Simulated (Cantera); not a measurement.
# Reactions in the system H-Mg-O

Standard-state values (1 bar) from the NASA 1993 polynomials, evaluated with Cantera. Values are per mole of reaction as written; species without (g) are pure solids or liquids, kept so even where they would boil at 1 bar.

3 Mg(OH)2 + O3(g) ⇌ 6 OH(g) + 3 MgO

| T (K) | ΔH° (kJ) | ΔS° (J/K) | ΔG° (kJ) | log10 K |
|---|---|---|---|---|
| 500 | 1062.3 | 750.0 | 687.4 | -71.81 |
| 575 | 1059.5 | 744.7 | 631.3 | -57.35 |
| 650 | 1056.1 | 739.1 | 575.7 | -46.26 |
| 725 | 1052.3 | 733.6 | 520.5 | -37.50 |
| 800 | 1048.2 | 728.2 | 465.6 | -30.40 |
| 875 | 1043.8 | 723.0 | 411.2 | -24.55 |

3 Mg(OH)2 ⇌ O3(g) + 3 Mg(g) + 3 H2O(g)

```
T (K)  ΔH° (kJ)  ΔS° (J/K)  ΔG° (kJ)  log10 K
-----  --------  ---------  --------  -------
500      2619.1     1030.6    2103.8  -219.77
575      2612.5     1018.4    2026.9  -184.13
650      2605.6     1007.1    1951.0  -156.78
725      2598.4      996.7    1875.8  -135.15
800      2591.1      987.1    1801.5  -117.62
875      2583.6      978.1    1727.8  -103.14
```

3 Mg(OH)2 ⇌ O3(g) + 3 MgO + 3 H2(g)

```json
[
 {"T (K)": "500", "ΔH° (kJ)": "1109.3", "ΔS° (J/K)": "515.7", "ΔG° (kJ)": "851.5", "log10 K": "-88.95"},
 {"T (K)": "575", "ΔH° (kJ)": "1107.1", "ΔS° (J/K)": "511.6", "ΔG° (kJ)": "812.9", "log10 K": "-73.85"},
 {"T (K)": "650", "ΔH° (kJ)": "1104.6", "ΔS° (J/K)": "507.5", "ΔG° (kJ)": "774.7", "log10 K": "-62.26"},
 {"T (K)": "725", "ΔH° (kJ)": "1101.9", "ΔS° (J/K)": "503.5", "ΔG° (kJ)": "736.8", "log10 K": "-53.08"},
 {"T (K)": "800", "ΔH° (kJ)": "1099.0", "ΔS° (J/K)": "499.7", "ΔG° (kJ)": "699.2", "log10 K": "-45.65"},
 {"T (K)": "875", "ΔH° (kJ)": "1095.9", "ΔS° (J/K)": "496.1", "ΔG° (kJ)": "661.8", "log10 K": "-39.51"}
]
```
